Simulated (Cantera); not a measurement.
Predominance diagram of Fe at 1600 K against the partial pressures of O₂ and S₂ (log10, bar). Standard-state values (1 bar) from the NASA 1993 polynomials, evaluated with Cantera. Candidates: Fe(γ), FeO(s), FeS(l), Fe₂O₃(s), Fe₃O₄(s). Only these pure phases compete in this equilibrium. FeO, FeS: taken at fixed stoichiometry.

```
log p(S₂) \ log p(O₂)
        columns: -14, -13.2, -12.4, -11.5, -10.7, -9.9, -9.1, -8.2, -7.4, -6.6, -5.8, -4.9, -4.1, -3.3, -2.5, -1.6, -0.8, 0
      1  A A A A A A A A B B B B B B B B B B
   -0.1  A A A A A A A A A B B B B B B B B B
   -1.2  A A A A A A A A C D B B B B B B B B
   -2.2  A A A A A A A C C D B B B B B B B B
   -3.3  A A A A A C C C C D D B B B B B B B
   -4.4  E E E E C C C C C D D D B B B B B B
   -5.5  E E E E C C C C C D D D B B B B B B
   -6.6  E E E E C C C C C D D D D B B B B B
   -7.7  E E E E C C C C C D D D D D B B B B
   -8.8  E E E E C C C C C D D D D D B B B B
   -9.8  E E E E C C C C C D D D D D D B B B
  -10.9  E E E E C C C C C D D D D D D D B B
    -12  E E E E C C C C C D D D D D D D B B
```

A: FeS(l); B: out of reach (another gas would pass 10 bar, or a non-metal would condense); C: FeO(s); D: Fe₃O₄(s); E: Fe(γ).
